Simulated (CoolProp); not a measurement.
The fluid at 293.15 K and 0.0806 MPa is throttled through a valve to 0.0412 MPa with no heat exchange. The same conditions are run with several fluids, on thermodynamics alone (safety and materials aside).

Values from CoolProp's reference Helmholtz-energy equation of state of each fluid (R1234ze(Z): Akasaka 2019; normal hydrogen: Leachman 2009; ethylene: Smukala 2000; propylene: Lemmon 2013; isobutene: Lemmon 2005).

Task: Rank R1234ze(Z), normal hydrogen, ethylene, propylene, isobutene by temperature change (K), highest first.

Result: normal hydrogen (+0.0), ethylene (-0.4), propylene (-0.7), isobutene (-1.1), R1234ze(Z) (-1.7)

```json
[
 {"fluid": "R1234ze(Z)", "final density (kg/m³)": "1.97"},
 {"fluid": "normal hydrogen", "final density (kg/m³)": "0.0341"},
 {"fluid": "ethylene", "final density (kg/m³)": "0.476"},
 {"fluid": "propylene", "final density (kg/m³)": "0.717"},
 {"fluid": "isobutene", "final density (kg/m³)": "0.964"}
]
```
